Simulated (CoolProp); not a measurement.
A single-stage vapour-compression cycle with the fluid: evaporating at 217.15 K (dew point), condensing at 252.15 K (bubble point), superheat 10 K, subcooling 0 K, compressor efficiency 0.8, no pressure losses. The same conditions are run with several fluids, on thermodynamics alone (safety and materials aside).

Model: reference Helmholtz-energy equation of state of each fluid (R152A: Outcalt 1996; CH2F2 (R32): Tillner-Roth 1997; propylene: Lemmon 2013; isobutane: Bücker 2006; CHF3 (R23): Penoncello 2003; ethane: Bücker 2006), in CoolProp.

```csv
fluid,cooling COP,pressure ratio,discharge temperature (K),refrigerating effect (kJ/kg),volumetric capacity (kJ/m³)
R152A,4.32,6.01,304.8,(withheld),211
CH2F2 (R32),4.14,4.84,(withheld),(withheld),775
propylene,4.31,4.33,294.3,383,594
isobutane,4.39,5.86,281.6,341,(withheld)
CHF3 (R23),3.95,3.63,(withheld),176,(withheld)
ethane,4.01,3.13,292.3,359,(withheld)
```

Some entries are withheld; supply them.


- R152A, refrigerating effect (kJ/kg): 309
- CH2F2 (R32), discharge temperature (K): 331.5
- CH2F2 (R32), refrigerating effect (kJ/kg): 338
- isobutane, volumetric capacity (kJ/m³): 125
- CHF3 (R23), discharge temperature (K): 300.3
- CHF3 (R23), volumetric capacity (kJ/m³): 2630
- ethane, volumetric capacity (kJ/m³): 2750
